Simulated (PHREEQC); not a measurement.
PHREEQC input (ion-association model, wateq4f.dat):

```
SOLUTION 1
  temp 10
  units mmol/kgw
  pH 7 charge
  F 43.8
  Si 4.8
  N(-3) 9.6
  As(5) 0.85
END
```

Output:

```
Initial solution 1.

-----------------------------Solution composition------------------------------

	Elements           Molality       Moles

	As(5)             8.500e-04   8.500e-04
	F                 4.380e-02   4.380e-02
	N(-3)             9.600e-03   9.600e-03
	Si                4.800e-03   4.800e-03

----------------------------Description of solution----------------------------

                                       pH  =   2.469      Charge balance
                                       pe  =   4.000
                        Activity of water  =   0.999
                 Ionic strength (mol/kgw)  =   1.819e-02
                       Mass of water (kg)  =   1.000e+00
                 Total alkalinity (eq/kg)  =  -3.505e-02
                       Temperature (°C)  =  10.00
                  Electrical balance (eq)  =  -1.494e-14
 Percent error, 100*(Cat-|An|)/(Cat+|An|)  =  -0.00
                               Iterations  =   8
                                  Total H  = 1.110684e+02
                                  Total O  = 5.550962e+01

----------------------------Distribution of species----------------------------

                                               Log       Log       Log    mole V
   Species          Molality    Activity  Molality  Activity     Gamma  cm³/mol

   H+              3.794e-03   3.396e-03    -2.421    -2.469    -0.048      0.00
   OH-             9.844e-13   8.610e-13   -12.007   -12.065    -0.058     (0)
   H2O             5.551e+01   9.994e-01     1.744    -0.000     0.000     18.02
As(5)         8.500e-04
   H2AsO4-         5.631e-04   4.945e-04    -3.249    -3.306    -0.056     (0)
   H3AsO4          2.869e-04   2.881e-04    -3.542    -3.540     0.002     (0)
   HAsO4-2         1.582e-08   9.404e-09    -7.801    -8.027    -0.226     (0)
   AsO4-3          1.354e-17   4.202e-18   -16.868   -17.377    -0.508     (0)
F             4.380e-02
   HF              1.066e-02   1.070e-02    -1.972    -1.971     0.002     (0)
   SiF6-2          4.800e-03   2.891e-03    -2.319    -2.539    -0.220     (0)
   F-              3.120e-03   2.729e-03    -2.506    -2.564    -0.058     (0)
   H2F2            5.011e-04   5.032e-04    -3.300    -3.298     0.002     (0)
   HF2-            1.107e-04   9.686e-05    -3.956    -4.014    -0.058     (0)
H(0)          1.903e-16
   H2              9.514e-17   9.554e-17   -16.022   -16.020     0.002     (0)
N(-3)         9.600e-03
   NH4+            9.600e-03   8.430e-03    -2.018    -2.074    -0.056     (0)
   NH3             4.626e-10   4.626e-10    -9.335    -9.335     0.000     (0)
O(0)          0.000e+00
   O2              0.000e+00   0.000e+00   -65.440   -65.438     0.002     (0)
Si            4.800e-03
   SiF6-2          4.800e-03   2.891e-03    -2.319    -2.539    -0.220     (0)
   H4SiO4          8.082e-09   8.116e-09    -8.092    -8.091     0.002     (0)
   H3SiO4-         2.258e-16   1.979e-16   -15.646   -15.703    -0.057     (0)
   H2SiO4-2        2.245e-27   1.362e-27   -26.649   -26.866    -0.217     (0)

------------------------------Saturation indices-------------------------------

  Phase               SI** log IAP   log K(283 K,   1 atm)

  As2O5(cr)       -15.60     -7.08    8.52  As2O5
  Chalcedony       -4.36     -8.09   -3.73  SiO2
  Cristobalite     -4.29     -8.09   -3.80  SiO2
  H2(g)           -12.94    -16.02   -3.08  H2
  H2O(g)           -1.92     -0.00    1.92  H2O
  NH3(g)          -11.42     -9.33    2.09  NH3
  O2(g)           -62.67    -65.44   -2.77  O2
  Quartz           -3.88     -8.09   -4.21  SiO2
  Silicagel        -4.90     -8.09   -3.19  SiO2
  SiO2(a)          -5.25     -8.09   -2.84  SiO2

**For a gas, SI = log10(fugacity). Fugacity = pressure * phi / 1 atm.
  For ideal gases, phi = 1.
```

This is a speciation only: nothing precipitates in the calculation. Species that the database lacks are ignored. Constants without temperature data keep their 25 °C values here. SiF6-2 is the database's only silicon fluoride. Rows of some solids may be left out of the saturation table. The pe isn't typed and stays at its default of 4, so the indices of metals, sulfur and redox gases mean little. Solids whose constants lack an enthalpy keep their 25 °C log K in the table.
